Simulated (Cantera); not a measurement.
Input (Python, Cantera) and output of one run.

```python
import numpy as np
import cantera as ct

gas_names = """
    C CCL CCL2 CCL3 CCL4 CH CHCL CHCL3 CH2 CH2CL2 CH3 CH3CL CH4 C2 C2CL2 C2CL4 C2CL6 C2H C2HCL
    C2H2,acetylene C2H2,vinylidene C2H3,vinyl C2H4 C2H5 C2H6 C3 C3H3,propargyl C3H4,allene C3H4,propyne
    C3H4,cyclo- C3H5,allyl C3H6,propylene C3H6,cyclo- C3H7,n-propyl C3H7,i-propyl C3H8 C4 C4H2
    C4H4,1,3-cyclo- C4H6,butadiene C4H6,2-butyne C4H6,cyclo- C4H8,1-butene C4H8,cis2-buten
    C4H8,tr2-butene C4H8,isobutene C4H8,cyclo- C4H9,n-butyl C4H9,i-butyl C4H9,s-butyl C4H9,t-butyl
    C4H10,isobutane C4H10,n-butane C5 C5H6,1,3cyclo- C5H8,cyclo- C5H10,1-pentene C5H10,cyclo-
    C5H11,pentyl C5H11,t-pentyl C5H12,n-pentane C5H12,i-pentane CH3C(CH3)2CH3 C6H2 C6H5,phenyl C6H6
    C6H10,cyclo- C6H12,1-hexene C6H12,cyclo- C6H13,n-hexyl C7H7,benzyl C7H8 C7H14,1-heptene
    C7H15,n-heptyl C7H16,n-heptane C8H8,styrene C8H10,ethylbenz C8H16,1-octene C8H17,n-octyl
    C8H18,isooctane C8H18,n-octane C9H19,n-nonyl C10H8,naphthale C10H21,n-decyl C12H9,o-bipheny
    C12H10,bipheny CL CL2 H HCL H2
""".split()
cond_names = """
    C(gr) C6H6(L) C7H8(L) C8H18(L),n-octa
""".split()


def load(file, names, dense=False):
    # The tables refer to 1 bar. Condensed volumes are neglected.
    table = {s.name: s for s in ct.Species.list_from_file(file)}
    out = []
    for n in names:
        d = dict(table[n].input_data)
        d["thermo"] = dict(d["thermo"], **{"reference-pressure": 1e5})
        if dense:
            d["equation-of-state"] = {"model": "constant-volume", "density": "1e6 g/cm^3"}
        out.append(ct.Species.from_dict(d))
    return out


gas = ct.Solution(thermo="ideal-gas", species=load("nasa_gas.yaml", gas_names))
cond = {s.name: ct.Solution(thermo="fixed-stoichiometry", species=[s], name=s.name)
        for s in load("nasa_condensed.yaml", cond_names, dense=True)}
atoms = {
    'CCl4': {'C': 1, 'CL': 4},
    'HCl': {'H': 1, 'CL': 1},
    'H2': {'H': 2},
}
top_T = {'C(gr)': 4500}  # K; cautious upper limits of use, not melting points


def equilibrate(T, P, feed):
    n = {}
    for name, mol in feed.items():
        for a, k in atoms[name].items():
            n[a] = n.get(a, 0.0) + k * mol
    gas.TPX = T, P, n
    mass = sum(n.values()) * gas.mean_molecular_weight
    gas.equilibrate("TP")
    valid = [c for c in cond.values() if c.min_temp <= T <= top_T.get(c.name, c.max_temp)]
    mix = ct.Mixture([(gas, mass / gas.mean_molecular_weight)] + [(c, 0.0) for c in valid])
    mix.T, mix.P = T, P
    mix.equilibrate("TP", solver="vcs", rtol=1e-11, max_steps=5000)
    return mix


results = []
feed = {'CCl4': 1, 'HCl': 0.064, 'H2': 4.8}  # mol
T = 2850  # K
for P in [1, 4.2, 18, 75, 320, 1300, 5600, 24000, 100000]:
    mix = equilibrate(T, P, feed)
    results.append((T, P, feed, dict(zip(mix.species_names, mix.species_moles))))

top = {s: max(r[3][s] / sum(r[3][g] for g in gas_names) for r in results) for s in gas_names}
cols = sorted((s for s in top if top[s] > 1e-06), key=lambda s: -top[s])[:5]
seen = [c for c in cond_names if any(r[3].get(c, 0) > 1e-12 for r in results)]
print("log10 of partial pressures in bar; condensed amounts in mol")
print(f"{'P/Pa':>10s}" + "".join(f"{s[:9]:>10s}" for s in cols + seen))
for T, P, feed, n in results:
    ng = sum(n[g] for g in gas_names)
    print(f"{P:10.4g}" + "".join(f"{np.log10(max(n[s] / ng * P / 1e5, 1e-99)):10.3f}" for s in cols)
          + "".join(f"{n.get(c, 0):10.4g}" for c in seen))
```

Output:

```
log10 of partial pressures in bar; condensed amounts in mol
      P/Pa         H       HCL        H2        CL         C     C(gr)
         1    -5.182    -8.553    -8.340    -5.558    -6.208         0
       4.2    -4.555    -7.298    -7.086    -4.930    -5.735         0
        18    -3.923    -6.029    -5.822    -4.293    -5.407         0
        75    -3.323    -4.812    -4.623    -3.675    -5.155         0
       320    -2.768    -3.646    -3.511    -3.065    -4.948   0.08864
      1300    -2.307    -2.642    -2.590    -2.521    -4.948    0.6422
      5600    -1.908    -1.757    -1.792    -2.036    -4.948     0.745
   2.4e+04    -1.555    -0.989    -1.086    -1.620    -4.948    0.7645
     1e+05    -1.229    -0.299    -0.434    -1.257    -4.948    0.7698
```

These are equilibrium values from Cantera (NASA tables, ideal gas, pure condensed phases), not measurements of a reactor.
